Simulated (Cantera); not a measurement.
Mixture: 21.9 % CH3OH, 16.4 % O2, 61.7 % N2, equivalence ratio 2.0, at 101000 Pa, adiabatic and at constant pressure. Ignition delay is the time to a rise of 400 K.

Cantera simulation using GRI-Mech 3.0 (53 species, 325 reactions); the numbers are that mechanism's predictions, not measurements. GRI-Mech 3.0 was tuned for natural gas; its chemistry of methanol as a main component is partial and can be far from experiment.

### Question
At T0 = 1225 K, what is the delay, and which 8 reactions control it most (d ln τ / d ln k, from doubling and halving each rate constant)?

### Answer
The delay is 5.39 ms.
| reaction | d ln τ / d ln k | faster rate |
|---|---|---|
| 2 OH (+M) <=> H2O2 (+M) | -0.33 | shortens it |
| CH2O + HO2 <=> H2O2 + HCO | -0.26 | shortens it |
| CH3 + OH (+M) <=> CH3OH (+M) | -0.19 | shortens it |
| CH2(S) + H2O (+M) <=> CH3OH (+M) | -0.15 | shortens it |
| CH3OH + OH <=> CH3O + H2O | -0.05 | shortens it |
| CH3OH + H <=> CH2OH + H2 | 0.05 | lengthens it |
| H + O2 <=> O + OH | -0.05 | shortens it |
| CH2O + O2 <=> HCO + HO2 | -0.05 | shortens it |
